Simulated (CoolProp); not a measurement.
200 sccm (0 °C, 1 atm) of nitrogen bubbles through liquid diethyl ether at 281.9 K and leaves saturated at a total pressure of 0.15 MPa (ideal gas phase). Each further row changes one setting.

Model: reference Helmholtz-energy equation of state, Thol 2014, in CoolProp.

```json
[
 {"case": "as stated", "vapour pressure (kPa)": "36.8", "mole fraction of vapour": "0.245", "delivery (mg/min)": "[?]", "delivery (sccm)": "65.0", "change of delivery for a bath 1 K warmer (%)": "6.0"},
 {"case": "bath temperature 286.9 K", "vapour pressure (kPa)": "[?]", "mole fraction of vapour": "0.304", "delivery (mg/min)": "289", "delivery (sccm)": "[?]", "change of delivery for a bath 1 K warmer (%)": "6.2"},
 {"case": "total pressure 0.3 MPa", "vapour pressure (kPa)": "36.8", "mole fraction of vapour": "[?]", "delivery (mg/min)": "[?]", "delivery (sccm)": "[?]", "change of delivery for a bath 1 K warmer (%)": "5.1"}
]
```

Task: Complete the blanks.

Result: 
- as stated, delivery (mg/min): 215
- bath temperature 286.9 K, vapour pressure (kPa): 45.6
- bath temperature 286.9 K, delivery (sccm): 87.3
- total pressure 0.3 MPa, mole fraction of vapour: 0.123
- total pressure 0.3 MPa, delivery (mg/min): 92.5
- total pressure 0.3 MPa, delivery (sccm): 28.0
